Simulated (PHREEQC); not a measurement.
PHREEQC input (Pitzer model, pitzer.dat):

```
SOLUTION 1
  temp 25
  units mmol/kgw
  pH 7 charge
  Br 2.7
  Cl 66.098
  Na 0.098
  Mg 33
END
```

Output:

```
Initial solution 1.

-----------------------------Solution composition------------------------------

	Elements           Molality       Moles

	Br                2.700e-03   2.700e-03
	Cl                6.610e-02   6.610e-02
	Mg                3.300e-02   3.300e-02
	Na                9.800e-05   9.800e-05

----------------------------Description of solution----------------------------

                                       pH  =   2.664      Charge balance
                                       pe  =   4.000
    Specific Conductance (µS/cm,  25°C)  = 7577
                        Density (g/cm³)  =   0.99982
                               Volume (L)  =   1.00355
                        Activity of water  =   0.998
                 Ionic strength (mol/kgw)  =   1.018e-01
                       Mass of water (kg)  =   1.000e+00
                 Total alkalinity (eq/kg)  =  -2.700e-03
                       Temperature (°C)  =  25.00
                  Electrical balance (eq)  =  -8.527e-14
 Percent error, 100*(Cat-|An|)/(Cat+|An|)  =  -0.00
                               Iterations  =  11
                         Gamma iterations  =   3
                      Osmotic coefficient  =   0.87850
                         Density of water  =   0.99704
                                  Total H  = 1.110151e+02
                                  Total O  = 5.550622e+01

----------------------------Distribution of species----------------------------

                                                    MacInnes  MacInnes
                                MacInnes       Log       Log       Log    mole V
   Species          Molality    Activity  Molality  Activity     Gamma  cm³/mol

   H+              2.700e-03   2.168e-03    -2.569    -2.664    -0.095      0.00
   OH-             6.746e-12   4.660e-12   -11.171   -11.332    -0.161     -3.73
   H2O             5.551e+01   9.983e-01     1.744    -0.001     0.000     18.07
Br            2.700e-03
   Br-             2.700e-03   2.091e-03    -2.569    -2.680    -0.111     24.93
Cl            6.610e-02
   Cl-             6.610e-02   5.067e-02    -1.180    -1.295    -0.115     18.34
Mg            3.300e-02
   Mg+2            3.300e-02   1.320e-02    -1.481    -1.879    -0.398    -21.13
   MgOH+           1.091e-11   9.435e-12   -10.962   -11.025    -0.063     (0)
Na            9.800e-05
   Na+             9.800e-05   7.733e-05    -4.009    -4.112    -0.103     -1.09

------------------------------Saturation indices-------------------------------

  Phase               SI** log IAP   log K(298 K,   1 atm)

  Bischofite       -9.07     -4.47    4.59  MgCl2:6H2O
  Brucite         -13.66    -24.54  -10.88  Mg(OH)2
  H2O(g)           -1.50     -0.00    1.50  H2O
  Halite           -6.99     -5.41    1.58  NaCl
  MgCl2_2H2O      -19.03     -4.47   14.56  MgCl2:2H2O
  MgCl2_4H2O      -11.45     -4.47    6.98  MgCl2:4H2O

**For a gas, SI = log10(fugacity). Fugacity = pressure * phi / 1 atm.
  For ideal gases, phi = 1.
```

Precipitation was switched off in this run. Complexes and solids missing from the database can't appear. Rows of some solids may be left out of the saturation table. The pe isn't typed and stays at its default of 4, so the indices of metals, sulfur and redox gases mean little.
